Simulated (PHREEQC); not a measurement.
# Metal-bearing waste water: speciation

Make-up at 20 °C: 0.0011 mol FeCl3, 0.0023 mol MgSO4 and 0.00095 mol H2SO4 per kg of water. Closed to the air; pH follows from the charge balance.

All values are PHREEQC results (ion-association model, phreeqc.dat), not measurements.

Problem. Give the saturation index SI = log(IAP/K) of Goethite (FeOOH), Hematite (Fe2O3), Fe(OH)3(a) (Fe(OH)3), before anything precipitates. Which could form?

Solution. Goethite +4.79; Hematite +11.55; Fe(OH)3(a) -0.92. Supersaturated: Goethite, Hematite. (pH 2.75.)
